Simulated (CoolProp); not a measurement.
A single-stage vapour-compression cycle with the fluid: evaporating at 258.15 K (dew point), condensing at 324.15 K (bubble point), superheat 8 K, subcooling 2 K, compressor efficiency 0.9, no pressure losses. The same conditions are run with several fluids, on thermodynamics alone (safety and materials aside).

The numbers come from the reference Helmholtz-energy equation of state of each fluid (propylene: Lemmon 2013; CF3OCH3 (HFE-143m): Akasaka 2012; n-perfluorobutane: Gao 2022; R152A: Outcalt 1996; R141b: Lemmon 2006; R227EA: Lemmon 2016) in CoolProp.

```
fluid               cooling COP  pressure ratio  discharge temperature (K)  refrigerating effect (kJ/kg)  volumetric capacity (kJ/m³)
------------------  -----------  --------------  -------------------------  ----------------------------  ---------------------------
propylene                  2.42            5.78                        ___                           244                          ___
CF3OCH3 (HFE-143m)         2.44            7.92                      338.1                           123                          854
n-perfluorobutane          1.67            9.79                      324.2                          35.6                          ___
R152A                      2.64            8.12                      359.7                           216                         1010
R141b                      2.86            13.9                      350.6                           177                          127
R227EA                     2.11            8.76                      324.2                          62.8                          542
```

Problem. Complete the blanks.

Solution. 
- propylene, discharge temperature (K): 351.7
- propylene, volumetric capacity (kJ/m³): 1830
- n-perfluorobutane, volumetric capacity (kJ/m³): 230

The compression ends wet for: n-perfluorobutane; R227EA.
